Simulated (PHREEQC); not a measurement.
Model water analysis in mg/L, 20 °C, pH 5.85, pe 11.4:

```
constituent                 mg/L
-----------------------  -------
Na                          15.3
K                           1.31
Ca                          0.14
Mg                          1.89
Cl                          4.49
S(6) as SO4                 18.5
Alkalinity as HCO3          19.7
Ba                          2.75
O(0) (dissolved oxygen)  0.00874
Pb                        0.0593
Br                        0.0954
```

Na is adjusted to close the charge balance.
Valence states are taken as typed.

Equilibrium calculation in PHREEQC: ion-association model, phreeqc.dat.

| quantity | before | after |
|---|---|---|
| MgSO4 (mol/kgw) | 2.18e-6 | 2.02e-6 |
| NaSO4- (mol/kgw) | 4.72e-7 | 9.46e-7 |
| MgHCO3+ (mol/kgw) | 2.42e-7 | 6.96e-7 |
| Pb+2 (mol/kgw) | 1.97e-7 | 1.35e-7 |
| SI of Anglesite (PbSO4) | -2.74 | -2.94 |
| SI of Pb(OH)2 (Pb(OH)2) | -3.40 | -3.58 |

Question: What was changed between the two runs?
A) pH from 5.85 to 6.85 at the same alkalinity
B) Alkalinity from 19.7 to 59.1 mg/L
C) pH from 5.85 to 5.5 at the same alkalinity
D) temperature from 20 to 70 °C at the same typed pH

Answer: B, Alkalinity from 19.7 to 59.1 mg/L

This is a speciation only: nothing precipitates in the calculation. Some of these states are supersaturated (in Barite, for instance).
